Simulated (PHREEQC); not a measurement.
PHREEQC input (Pitzer model, pitzer.dat):

```
SOLUTION 1
  temp 13
  units mol/kgw
  pH 7 charge
  C(4) 0.87
  Na 1.74
  B 0.016
  Si 0.00015
END
```

Output:

```
Initial solution 1.

-----------------------------Solution composition------------------------------

	Elements           Molality       Moles

	B                 1.600e-02   1.600e-02
	C(4)              8.700e-01   8.700e-01
	Na                1.740e+00   1.740e+00
	Si                1.500e-04   1.500e-04

----------------------------Description of solution----------------------------

                                       pH  =  11.356      Charge balance
                                       pe  =   4.000
    Specific Conductance (µS/cm,  13°C)  = 54050
                        Density (g/cm³)  =   1.09022
                               Volume (L)  =   1.00303
                        Activity of water  =   0.969
                 Ionic strength (mol/kgw)  =   2.593e+00
                       Mass of water (kg)  =   1.000e+00
                 Total alkalinity (eq/kg)  =   1.740e+00
                       Total CO2 (mol/kg)  =   8.700e-01
                       Temperature (°C)  =  13.00
                  Electrical balance (eq)  =  -3.588e-11
 Percent error, 100*(Cat-|An|)/(Cat+|An|)  =  -0.00
                               Iterations  =  20
                         Gamma iterations  =   4
                      Osmotic coefficient  =   0.67039
                         Density of water  =   0.99938
                                  Total H  = 1.110953e+02
                                  Total O  = 5.818197e+01

----------------------------Distribution of species----------------------------

                                                    MacInnes  MacInnes
                                MacInnes       Log       Log       Log    mole V
   Species          Molality    Activity  Molality  Activity     Gamma  cm³/mol

   OH-             1.216e-03   8.402e-04    -2.915    -3.076    -0.161     -0.61
   H+              1.274e-11   4.410e-12   -10.895   -11.356    -0.461      0.00
   H2O             5.551e+01   9.688e-01     1.744    -0.014     0.000     18.03
B             1.600e-02
   B(OH)4-         1.594e-02   5.797e-03    -1.798    -2.237    -0.439     (0)
   B(OH)3          6.412e-05   4.575e-05    -4.193    -4.340    -0.147     38.15
   B3O3(OH)4-      3.583e-09   6.861e-10    -8.446    -9.164    -0.718     (0)
   B4O5(OH)4-2     1.205e-09   1.820e-11    -8.919   -10.740    -1.821     (0)
C(4)          8.700e-01
   CO3-2           8.527e-01   5.453e-02    -0.069    -1.263    -1.194      2.48
   HCO3-           1.731e-02   6.965e-03    -1.762    -2.157    -0.395     30.09
   CO2             6.280e-08   8.441e-08    -7.202    -7.074     0.128     33.82
Na            1.740e+00
   Na+             1.740e+00   8.005e-01     0.241    -0.097    -0.337     -0.13
Si            1.500e-04
   H3SiO4-         1.354e-04   5.254e-05    -3.868    -4.280    -0.411     28.88
   H2SiO4-2        1.260e-05   3.500e-07    -4.900    -6.456    -1.556     (0)
   H4SiO4          1.987e-06   2.469e-06    -5.702    -5.607     0.094     53.28

------------------------------Saturation indices-------------------------------

  Phase               SI** log IAP   log K(286 K,   1 atm)

  Borax            -7.37      5.09   12.46  Na2(B4O5(OH)4):8H2O
  Boric_acid,s     -4.31     -4.34   -0.03  B(OH)3
  Chalcedony       -1.88     -5.58   -3.70  SiO2
  CO2(g)           -5.76     -7.07   -1.31  CO2
  H2O(g)           -1.84     -0.01    1.83  H2O
  NaB5O8:5H2O     -16.31    -10.41    5.89  NaB5O8:5H2O
  NaBO2:4H2O       -2.69      6.88    9.57  NaBO2:4H2O
  Nahcolite        -1.97    -12.72  -10.74  NaHCO3
  Natron           -0.77     -1.59   -0.82  Na2CO3:10H2O
  Quartz           -1.42     -5.58   -4.16  SiO2
  SiO2(a)          -2.81     -5.58   -2.77  SiO2
  Trona            -2.82    -14.20  -11.38  Na3H(CO3)2:2H2O

**For a gas, SI = log10(fugacity). Fugacity = pressure * phi / 1 atm.
  For ideal gases, phi = 1.
```

No solid was allowed to form. In brines, pH and single-ion activities rest on the MacInnes convention. Away from 25 °C the constants follow the database's enthalpies or fits; those with neither stay at their 25 °C values. Rows of some solids may be left out of the saturation table. The pe isn't typed and stays at its default of 4, so the indices of metals, sulfur and redox gases mean little. Solids whose constants lack an enthalpy keep their 25 °C log K in the table.
